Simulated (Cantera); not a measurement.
**Stirred combustor or abatement burner**

A perfectly stirred reactor is fed with C2H6 : O2 : N2 = 1 : 4.7 : 13.2 (molar parts), at 0.987 atm; it is adiabatic with a 800 K inlet, and is followed from long to short residence time, starting on the burning branch (τ in s: 0.099, 0.047, 0.022, 0.011, 0.005, 0.0024, 0.0011, 0.00053, 0.00025, 0.00012, 5.7e-05).

Cantera simulation using GRI-Mech 3.0 (53 species, 325 reactions); the numbers are that mechanism's predictions, not measurements.

```json
[
 {"τ (s)": "0.099", "T (K)": "2464", "x C2H6": "6.29e-8", "x O2": "0.0598", "x HCO": "1.80e-8", "x CH3": "2.71e-7", "x CO": "0.0116"},
 {"τ (s)": "0.047", "T (K)": "2463", "x C2H6": "1.31e-7", "x O2": "0.0604", "x HCO": "3.57e-8", "x CH3": "5.56e-7", "x CO": "0.0118"},
 {"τ (s)": "0.022", "T (K)": "2460", "x C2H6": "2.77e-7", "x O2": "0.0614", "x HCO": "7.40e-8", "x CH3": "1.13e-6", "x CO": "0.0123"},
 {"τ (s)": "0.011", "T (K)": "2453", "x C2H6": "5.45e-7", "x O2": "0.0626", "x HCO": "1.45e-7", "x CH3": "2.11e-6", "x CO": "0.0130"},
 {"τ (s)": "0.0050", "T (K)": "2435", "x C2H6": "1.18e-6", "x O2": "0.0640", "x HCO": "3.14e-7", "x CH3": "4.06e-6", "x CO": "0.0146"},
 {"τ (s)": "0.0024", "T (K)": "2401", "x C2H6": "2.40e-6", "x O2": "0.0655", "x HCO": "6.42e-7", "x CH3": "7.06e-6", "x CO": "0.0170"},
 {"τ (s)": "0.0011", "T (K)": "2347", "x C2H6": "5.09e-6", "x O2": "0.0673", "x HCO": "1.37e-6", "x CH3": "1.23e-5", "x CO": "0.0205"},
 {"τ (s)": "0.00053", "T (K)": "2286", "x C2H6": "1.02e-5", "x O2": "0.0691", "x HCO": "2.78e-6", "x CH3": "2.12e-5", "x CO": "0.0243"},
 {"τ (s)": "0.00025", "T (K)": "2217", "x C2H6": "2.11e-5", "x O2": "0.0713", "x HCO": "5.78e-6", "x CH3": "3.87e-5", "x CO": "0.0284"},
 {"τ (s)": "0.00012", "T (K)": "2150", "x C2H6": "4.45e-5", "x O2": "0.0743", "x HCO": "1.19e-5", "x CH3": "7.44e-5", "x CO": "0.0332"},
 {"τ (s)": "5.7e-5", "T (K)": "2082", "x C2H6": "0.000103", "x O2": "0.0793", "x HCO": "2.52e-5", "x CH3": "0.000158", "x CO": "0.0400"}
]
```
x: mole fraction; the columns are a selection and need not sum to one.
